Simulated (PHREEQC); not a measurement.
PHREEQC input (ion-association model, wateq4f.dat):

```
SOLUTION 1
  temp 25
  units mol/kgw
  pH 7 charge
  Cl 0.0036
  Cd 0.0018
  I 0.00017
  Li 0.00017
END
```

Output (species under 1e-10 mol/kgw left out):

```
Initial solution 1.

-----------------------------Solution composition------------------------------

	Elements           Molality       Moles

	Cd                1.800e-03   1.800e-03
	Cl                3.600e-03   3.600e-03
	I                 1.700e-04   1.700e-04
	Li                1.700e-04   1.700e-04

----------------------------Description of solution----------------------------

                                       pH  =   6.329      Charge balance
                                       pe  =   4.000
                        Activity of water  =   1.000
                 Ionic strength (mol/kgw)  =   4.848e-03
                       Mass of water (kg)  =   1.000e+00
                 Total alkalinity (eq/kg)  =   8.437e-16
                       Temperature (°C)  =  25.00
                  Electrical balance (eq)  =   2.640e-14
 Percent error, 100*(Cat-|An|)/(Cat+|An|)  =   0.00
                               Iterations  =   4
                                  Total H  = 1.110124e+02
                                  Total O  = 5.550622e+01

----------------------------Distribution of species----------------------------

                                               Log       Log       Log    mole V
   Species          Molality    Activity  Molality  Activity     Gamma  cm³/mol

   H+              5.012e-07   4.683e-07    -6.300    -6.329    -0.029      0.00
   OH-             2.305e-08   2.137e-08    -7.637    -7.670    -0.033     (0)
   H2O             5.551e+01   9.999e-01     1.744    -0.000     0.000     18.07
Cd            1.800e-03
   Cd+2            1.441e-03   1.069e-03    -2.841    -2.971    -0.130     (0)
   CdCl+           3.324e-04   3.084e-04    -3.478    -3.511    -0.032     (0)
   CdI+            2.227e-05   2.067e-05    -4.652    -4.685    -0.032     (0)
   CdCl2           3.882e-06   3.886e-06    -5.411    -5.410     0.000     (0)
   CdOHCl          2.717e-07   2.720e-07    -6.566    -6.565     0.000     (0)
   CdOH+           2.045e-07   1.898e-07    -6.689    -6.722    -0.032     (0)
   CdI2            7.787e-08   7.796e-08    -7.109    -7.108     0.000     (0)
   CdCl3-          7.986e-09   7.411e-09    -8.098    -8.130    -0.032     (0)
   Cd2OH+3         1.946e-09   9.931e-10    -8.711    -9.003    -0.292     (0)
Cl            3.600e-03
   Cl-             3.260e-03   3.022e-03    -2.487    -2.520    -0.033     (0)
   CdCl+           3.324e-04   3.084e-04    -3.478    -3.511    -0.032     (0)
   CdCl2           3.882e-06   3.886e-06    -5.411    -5.410     0.000     (0)
   CdOHCl          2.717e-07   2.720e-07    -6.566    -6.565     0.000     (0)
   CdCl3-          7.986e-09   7.411e-09    -8.098    -8.130    -0.032     (0)
I             1.700e-04
   I-              1.476e-04   1.369e-04    -3.831    -3.863    -0.032     (0)
   CdI+            2.227e-05   2.067e-05    -4.652    -4.685    -0.032     (0)
   CdI2            7.787e-08   7.796e-08    -7.109    -7.108     0.000     (0)
Li            1.700e-04
   Li+             1.700e-04   1.582e-04    -3.770    -3.801    -0.031     (0)

------------------------------Saturation indices-------------------------------

  Phase               SI** log IAP   log K(298 K,   1 atm)

  Cd(gamma)       -24.56    -10.97   13.59  Cd
  Cd(OH)2          -3.96      9.69   13.65  Cd(OH)2
  Cd(OH)2(a)       -4.04      9.69   13.73  Cd(OH)2
  CdCl2            -7.33     -8.01   -0.68  CdCl2
  CdCl2:2.5H2O     -6.07     -8.01   -1.94  CdCl2:2.5H2O
  CdCl2:H2O        -6.30     -8.01   -1.71  CdCl2:H2O
  CdI2             -7.09    -10.70   -3.61  CdI2
  CdMetal         -24.46    -10.97   13.49  Cd
  CdOHCl           -2.68      0.84    3.52  CdOHCl
  H2(g)           -20.66    -23.81   -3.15  H2
  H2O(g)           -1.51     -0.00    1.51  H2O
  Monteponite      -4.08      9.69   13.77  CdO
  O2(g)           -41.87    -44.76   -2.89  O2

**For a gas, SI = log10(fugacity). Fugacity = pressure * phi / 1 atm.
  For ideal gases, phi = 1.
```

Precipitation was switched off in this run. Rows of some solids may be left out of the saturation table. The pe isn't typed and stays at its default of 4, so the indices of metals, sulfur and redox gases mean little.
